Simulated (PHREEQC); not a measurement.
Part of a PHREEQC output (ion-association model, phreeqc.dat) (species under 1e-09 mol/kgw left out):

```
Initial solution 1.

-----------------------------Solution composition------------------------------

	Elements           Molality       Moles

	Cl                5.100e-02   5.100e-02
	K                 5.100e-02   5.100e-02
	Mn(2)             2.400e-01   2.400e-01
	S(6)              2.920e-01   2.920e-01
	Zn                5.200e-02   5.200e-02

----------------------------Description of solution----------------------------

                                       pH  =   5.872      Charge balance
                                       pe  =   4.000
    Specific Conductance (µS/cm,  20°C)  = 19598
                        Density (g/cm³)  =   1.04241
                               Volume (L)  =   1.00578
                        Activity of water  =   0.991
                 Ionic strength (mol/kgw)  =   6.420e-01
                       Mass of water (kg)  =   1.000e+00
                 Total alkalinity (eq/kg)  =   8.970e-14
                       Temperature (°C)  =  20.00
                  Electrical balance (eq)  =  -5.775e-10
 Percent error, 100*(Cat-|An|)/(Cat+|An|)  =  -0.00
                               Iterations  =  12
                                  Total H  = 1.110124e+02
                                  Total O  = 5.667422e+01

----------------------------Distribution of species----------------------------

                                               Log       Log       Log    mole V
   Species          Molality    Activity  Molality  Activity     Gamma  cm³/mol

   H+              1.770e-06   1.341e-06    -5.752    -5.872    -0.120      0.00
   OH-             8.226e-09   5.059e-09    -8.085    -8.296    -0.211     -2.94
   H2O             5.551e+01   9.911e-01     1.744    -0.004     0.000     18.05
Cl            5.100e-02
   Cl-             4.522e-02   2.876e-02    -1.345    -1.541    -0.197     18.59
   MnCl+           5.322e-03   3.555e-03    -2.274    -2.449    -0.175     -4.16
   ZnCl+           3.671e-04   2.329e-04    -3.435    -3.633    -0.198    -20.98
   MnCl2           3.849e-05   4.463e-05    -4.415    -4.350     0.064     92.48
   ZnCl2           5.927e-06   6.871e-06    -5.227    -5.163     0.064    112.53
   ZnOHCl          2.285e-06   2.650e-06    -5.641    -5.577     0.064     (0)
   MnCl3-          5.291e-07   3.535e-07    -6.276    -6.452    -0.175     45.73
   ZnCl3-          3.390e-07   2.150e-07    -6.470    -6.667    -0.198     12.17
   ZnCl4-2         1.495e-08   2.977e-09    -7.825    -8.526    -0.701    149.14
K             5.100e-02
   K+              4.441e-02   2.792e-02    -1.352    -1.554    -0.202      9.48
   KSO4-           6.587e-03   4.478e-03    -2.181    -2.349    -0.168     34.66
Mn(2)         2.400e-01
   Mn+2            1.293e-01   3.035e-02    -0.889    -1.518    -0.629    -16.52
   MnSO4           1.054e-01   1.222e-01    -0.977    -0.913     0.064     24.92
   MnCl+           5.322e-03   3.555e-03    -2.274    -2.449    -0.175     -4.16
   MnCl2           3.849e-05   4.463e-05    -4.415    -4.350     0.064     92.48
   MnOH+           5.701e-07   3.808e-07    -6.244    -6.419    -0.175     (0)
   MnCl3-          5.291e-07   3.535e-07    -6.276    -6.452    -0.175     45.73
S(6)          2.920e-01
   SO4-2           1.329e-01   2.494e-02    -0.877    -1.603    -0.727     16.57
   MnSO4           1.054e-01   1.222e-01    -0.977    -0.913     0.064     24.92
   ZnSO4           1.826e-02   2.117e-02    -1.738    -1.674     0.064     22.58
   Zn(SO4)2-2      1.445e-02   4.463e-03    -1.840    -2.350    -0.510     -9.35
   KSO4-           6.587e-03   4.478e-03    -2.181    -2.349    -0.168     34.66
   HSO4-           3.921e-06   2.923e-06    -5.407    -5.534    -0.128     40.56
Zn            5.200e-02
   Zn+2            1.891e-02   3.765e-03    -1.723    -2.424    -0.701    -23.85
   ZnSO4           1.826e-02   2.117e-02    -1.738    -1.674     0.064     22.58
   Zn(SO4)2-2      1.445e-02   4.463e-03    -1.840    -2.350    -0.510     -9.35
   ZnCl+           3.671e-04   2.329e-04    -3.435    -3.633    -0.198    -20.98
   ZnCl2           5.927e-06   6.871e-06    -5.227    -5.163     0.064    112.53
   ZnOH+           2.783e-06   2.074e-06    -5.556    -5.683    -0.128     (0)
   ZnOHCl          2.285e-06   2.650e-06    -5.641    -5.577     0.064     (0)
   ZnCl3-          3.390e-07   2.150e-07    -6.470    -6.667    -0.198     12.17
   Zn(OH)2         2.233e-08   2.588e-08    -7.651    -7.587     0.064     (0)
   ZnCl4-2         1.495e-08   2.977e-09    -7.825    -8.526    -0.701    149.14

------------------------------Saturation indices-------------------------------

  Phase               SI** log IAP   log K(293 K,   1 atm)

  H2(g)           -19.78    -22.87   -3.09  H2
  H2O(g)           -1.64     -0.00    1.63  H2O
  Hausmannite     -11.88     50.41   62.29  Mn3O4
  Manganite        -5.25     20.09   25.34  MnOOH
  O2(g)           -45.43    -48.28   -2.85  O2
  Pyrochroite      -4.98     10.22   15.20  Mn(OH)2
  Pyrolusite      -12.23     29.96   42.19  MnO2:H2O
  Sylvite          -3.97     -3.10    0.87  KCl
  Zn(OH)2(e)       -2.19      9.31   11.50  Zn(OH)2

**For a gas, SI = log10(fugacity). Fugacity = pressure * phi / 1 atm.
  For ideal gases, phi = 1.
```

### Question
What share of the Mn does its main species hold, and what mean charge does dissolved Mn carry?

### Answer
Mn+2 holds 54 % of the Mn; over all its species the charge per Mn is 1.10.

This is a speciation only: nothing precipitates in the calculation. Rows of some solids may be left out of the saturation table. The pe isn't typed and stays at its default of 4, so the indices of metals, sulfur and redox gases mean little. The printed conductance leaves out ions that have no diffusion coefficient in the database.
